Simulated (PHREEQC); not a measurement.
Predominance of Fe at 25 °C: total Fe 0.003 mol/kgw, in an inert sodium salt; pH is set by adding NaOH or an inert acid, and the ionic strength runs from 0.011 to 0.15 mol/kgw over the map. No CO2 enters from the air. The second axis is pe, inside the stability field of water, with full redox equilibrium. The run lets Goethite, Magnetite precipitate or redissolve, and no other solid.  Each point names the form that holds most of the Fe.

All values are PHREEQC results (ion-association model, wateq4f.dat), not measurements.

### Question
Which form predominates at each of these points? (1) pH 1, pe 8 (Eh 0.47 V); (2) pH 13, pe -11.5 (Eh -0.68 V); (3) pH 7, pe -2.5 (Eh -0.15 V); (4) pH 8, pe 9.5 (Eh 0.56 V); (5) pH 13, pe 3.5 (Eh 0.21 V); (6) pH 1, pe 0.5 (Eh 0.03 V).

### Answer
(1) Fe+2; (2) Magnetite (solid); (3) Magnetite (solid); (4) Goethite (solid); (5) Goethite (solid); (6) Fe+2.

Phases and species missing from the database can't appear, and slow reactions may keep a real system off this map.  Solid Fe(OH)2 and iron metal are not in the database.
